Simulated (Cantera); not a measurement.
Input: 1 mol SiC, a varied amount of CO2, 440 mol N2, held at 925 K and 89.0 mbar.

These are equilibrium values from Cantera (NASA tables, ideal gas, pure condensed phases), not measurements of a reactor. Candidate condensed phases: C, Si, SiC, SiO2, Si2N2O, Si3N4; 34 gas species. N2 is the only nitrogen source here; it is nearly inert below about 1500 K, so the nitride shown seldom forms there in practice. Equilibrium is a limit: real reactors are often held back by kinetics, nucleation or transport.

Task: Which condensed phases are stable at each of these points (n(CO2) (mol)): 0.2, 0.26, 0.33, 0.42, 0.53, 0.68, 0.88, 1.1, 1.4, 1.8?

Result: 
```
n(CO2) (mol)                          condensed phases  Si condensed (%)
------------  ----------------------------------------  ----------------
0.2                 C(graphite) + Si2N2O(s) + Si3N4(s)             100.0
0.26                           C(graphite) + Si2N2O(s)             100.0
0.33          C(graphite) + SiO2(β-quartz) + Si2N2O(s)             100.0
0.42          C(graphite) + SiO2(β-quartz) + Si2N2O(s)             100.0
0.53          C(graphite) + SiO2(β-quartz) + Si2N2O(s)             100.0
0.68          C(graphite) + SiO2(β-quartz) + Si2N2O(s)             100.0
0.88          C(graphite) + SiO2(β-quartz) + Si2N2O(s)             100.0
1.1                       C(graphite) + SiO2(β-quartz)             100.0
1.4                       C(graphite) + SiO2(β-quartz)             100.0
1.8                       C(graphite) + SiO2(β-quartz)             100.0
```

At 0.2 mol CO2 the condensed part is C(graphite) + Si2N2O(s) + Si3N4(s). At 0.26 mol CO2 the condensed part is C(graphite) + Si2N2O(s). From 0.33 mol CO2 to 0.88 mol CO2 the condensed part is C(graphite) + SiO2(β-quartz) + Si2N2O(s). From 1.1 mol CO2 to 1.8 mol CO2 the condensed part is C(graphite) + SiO2(β-quartz).
